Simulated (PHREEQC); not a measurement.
PHREEQC input (ion-association model, wateq4f.dat):

```
SOLUTION 1
  temp 2.3
  units mmol/kgw
  pH 7 charge
  Cl 3.4
  Ba 1.7
  F 44
  Na 44
  Si 0.044
END
```

Output (species under 1e-08 mol/kgw left out):

```
Initial solution 1.

-----------------------------Solution composition------------------------------

	Elements           Molality       Moles

	Ba                1.700e-03   1.700e-03
	Cl                3.400e-03   3.400e-03
	F                 4.400e-02   4.400e-02
	Na                4.400e-02   4.400e-02
	Si                4.400e-05   4.400e-05

----------------------------Description of solution----------------------------

                                       pH  =   7.963      Charge balance
                                       pe  =   4.000
                        Activity of water  =   0.998
                 Ionic strength (mol/kgw)  =   4.837e-02
                       Mass of water (kg)  =   1.000e+00
                 Total alkalinity (eq/kg)  =  -2.442e-16
                       Temperature (°C)  =   2.30
                  Electrical balance (eq)  =  -1.400e-15
 Percent error, 100*(Cat-|An|)/(Cat+|An|)  =  -0.00
                               Iterations  =   5
                                  Total H  = 1.110126e+02
                                  Total O  = 5.550639e+01

----------------------------Distribution of species----------------------------

                                               Log       Log       Log    mole V
   Species          Molality    Activity  Molality  Activity     Gamma  cm³/mol

   OH-             1.602e-07   1.313e-07    -6.795    -6.882    -0.087     (0)
   H+              1.268e-08   1.089e-08    -7.897    -7.963    -0.066      0.00
   H2O             5.551e+01   9.984e-01     1.744    -0.001     0.000     18.02
Ba            1.700e-03
   Ba+2            1.700e-03   8.153e-04    -2.770    -3.089    -0.319     (0)
Cl            3.400e-03
   Cl-             3.400e-03   2.790e-03    -2.469    -2.554    -0.086     (0)
F             4.400e-02
   F-              4.327e-02   3.545e-02    -1.364    -1.450    -0.087     (0)
   NaF             7.251e-04   7.333e-04    -3.140    -3.135     0.005     (0)
   HF              3.886e-07   3.929e-07    -6.411    -6.406     0.005     (0)
   HF2-            5.106e-08   4.183e-08    -7.292    -7.379    -0.087     (0)
Na            4.400e-02
   Na+             4.327e-02   3.595e-02    -1.364    -1.444    -0.081     (0)
   NaF             7.251e-04   7.333e-04    -3.140    -3.135     0.005     (0)
Si            4.400e-05
   H4SiO4          4.371e-05   4.420e-05    -4.359    -4.355     0.005     (0)
   H3SiO4-         2.890e-07   2.381e-07    -6.539    -6.623    -0.084     (0)

------------------------------Saturation indices-------------------------------

  Phase               SI** log IAP   log K(275 K,   1 atm)

  BaF2             -0.17     -5.99   -5.82  BaF2
  Chalcedony       -0.52     -4.35   -3.84  SiO2
  Cristobalite     -0.43     -4.35   -3.92  SiO2
  H2(g)           -23.93    -26.97   -3.04  H2
  H2O(g)           -2.15     -0.00    2.15  H2O
  Halite           -5.53     -4.00    1.53  NaCl
  O2(g)           -43.69    -46.37   -2.69  O2
  Quartz           -0.01     -4.35   -4.34  SiO2
  Silicagel        -1.07     -4.35   -3.29  SiO2
  SiO2(a)          -1.44     -4.35   -2.91  SiO2

**For a gas, SI = log10(fugacity). Fugacity = pressure * phi / 1 atm.
  For ideal gases, phi = 1.
```

Precipitation was switched off in this run. At this temperature some constants are extrapolated from 25 °C, and those without enthalpy data are left unchanged. SiF6-2 is the database's only silicon fluoride. Rows of some solids may be left out of the saturation table. The pe isn't typed and stays at its default of 4, so the indices of metals, sulfur and redox gases mean little. Solids whose constants lack an enthalpy keep their 25 °C log K in the table.
